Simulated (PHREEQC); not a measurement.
# Reverse-osmosis permeate: speciation

A made-up water analysis in mg/kgw, 25 °C, pH 6.43, pe 12.9: Na 5.47; K 0.143; Ca 6.17; Mg 0.778; Cl 16.1; S(6) as SO4 5.35; Alkalinity as HCO3 1.69; Sr 1.59; Br 0.13.

Valence states are taken as typed.

Model: ion-association model, phreeqc.dat, run in PHREEQC.

Each row changes one thing in this solution. This is a speciation only: nothing precipitates in the calculation.

| case | HCO3- (mol/kgw) | CO2 (mol/kgw) | CaSO4 (mol/kgw) | MgSO4 (mol/kgw) | SrSO4 (mol/kgw) | NaSO4- (mol/kgw) | SI of Celestite (SrSO4) | SI of Gypsum (CaSO4:2H2O) |
|---|---|---|---|---|---|---|---|---|
| as made | 2.80e-5 | 2.26e-5 | 1.13e-6 | 3.08e-7 | 1.45e-7 | 5.64e-8 | -2.47 | -3.62 |
| all concentrations times 3 at the same typed pH | 8.29e-5 | 6.55e-5 | 8.02e-6 | 2.19e-6 | 1.04e-6 | 4.43e-7 | -1.62 | -2.76 |
| K from 0.143 to 0.0715 mg/kgw | 2.80e-5 | 2.26e-5 | 1.13e-6 | 3.08e-7 | 1.45e-7 | 5.64e-8 | -2.47 | -3.62 |
| temperature from 25 to 10 °C at the same typed pH | 2.80e-5 | 2.93e-5 | 1.01e-6 | 2.08e-7 | 1.22e-7 | 5.14e-8 | -2.54 | -3.60 |
| Na from 5.47 to 16.4 mg/kgw | 2.80e-5 | 2.25e-5 | 1.09e-6 | 2.98e-7 | 1.41e-7 | 1.66e-7 | -2.48 | -3.63 |

Away from 25 °C the constants follow the database's enthalpies or fits; those with neither stay at their 25 °C values.
